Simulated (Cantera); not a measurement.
**Dilute partial oxidation**

An isothermal, constant-pressure homogeneous reactor starts with 2.34 % C2H4, 0.341 % O2, 97.3 % N2, equivalence ratio 21, at 1600 K and 0.987 atm.

Detailed kinetics in Cantera: GRI-Mech 3.0 (53 species, 325 reactions). GRI-Mech 3.0 was tuned for natural gas; its chemistry of ethylene as a main component is partial and can be far from experiment. GRI-Mech 3.0 stops at C3 and has no aromatics, soot or wall deposition, so with more carbon than oxygen in the feed, carbon stays in small species such as C2H2 where larger ones or solid carbon would form.

```tsv
t (s)	x C2H4	x O2	x O	x CO2	x C2H6
7.00e-5	0.0233	0.00340	5.49e-8	6.55e-9	2.14e-10
0.000228	0.0157	0.00234	2.26e-6	3.49e-5	1.25e-5
0.000743	0.00287	0.000707	1.38e-7	0.000127	1.17e-5
0.00242	0.000226	0.000239	1.71e-8	0.000143	4.29e-6
0.00788	6.02e-5	6.87e-5	1.95e-9	0.000146	1.23e-6
0.0257	5.01e-5	1.22e-5	1.76e-10	0.000146	4.00e-7
0.0837	4.91e-5	2.94e-7	4.32e-12	0.000143	2.70e-7
0.273	4.93e-5	2.71e-12	<1e-12	0.000136	2.25e-7
0.888	5.00e-5	<1e-12	<1e-12	0.000118	1.50e-7
2.89	5.16e-5	<1e-12	<1e-12	7.88e-5	7.76e-8
9.42	5.37e-5	<1e-12	<1e-12	2.01e-5	2.45e-8
30.7	5.48e-5	<1e-12	<1e-12	2.37e-7	6.46e-9
100	5.48e-5	<1e-12	<1e-12	1.29e-9	5.96e-9
```
x: mole fraction; the columns are a selection and need not sum to one.

Equilibrium at this temperature and pressure: C2H4 1.05e-5, O2 <1e-12, O <1e-12, CO2 1.76e-10, C2H6 1.15e-9 (gas phase only).
